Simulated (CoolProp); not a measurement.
A single-stage vapour-compression cycle with 1-butene: evaporating at 265.15 K (dew point), condensing at 322.15 K (bubble point), superheat 5 K, subcooling 2 K, compressor efficiency 0.75, no pressure losses. Each further row changes one setting.

The numbers come from the reference Helmholtz-energy equation of state, Lemmon 2005 in CoolProp. It is a short technical equation, of lower accuracy than the large ones.

```
case                              cooling COP  pressure ratio  discharge temperature (K)  refrigerating effect (kJ/kg)  volumetric capacity (kJ/m³)
--------------------------------  -----------  --------------  -------------------------  ----------------------------  ---------------------------
as stated                                 [?]            6.12                      342.4                           275                          677
evaporating temperature 270.15 K         3.17            5.04                      340.2                           281                          [?]
condensing temperature 317.15 K           [?]             [?]                        [?]                           287                          707
subcooling 7 K                           2.90            6.12                      342.4                           287                          707
superheat 15 K                            [?]            6.12                        [?]                           290                          685
compressor efficiency 0.65               2.41            6.12                        [?]                           275                          677
```

Question: Complete the blanks.

Answer: 
- as stated, cooling COP: 2.78
- evaporating temperature 270.15 K, volumetric capacity (kJ/m³): 829
- condensing temperature 317.15 K, cooling COP: 3.13
- condensing temperature 317.15 K, pressure ratio: 5.37
- condensing temperature 317.15 K, discharge temperature (K): 336.9
- superheat 15 K, cooling COP: 2.81
- superheat 15 K, discharge temperature (K): 352.6
- compressor efficiency 0.65, discharge temperature (K): 350.6
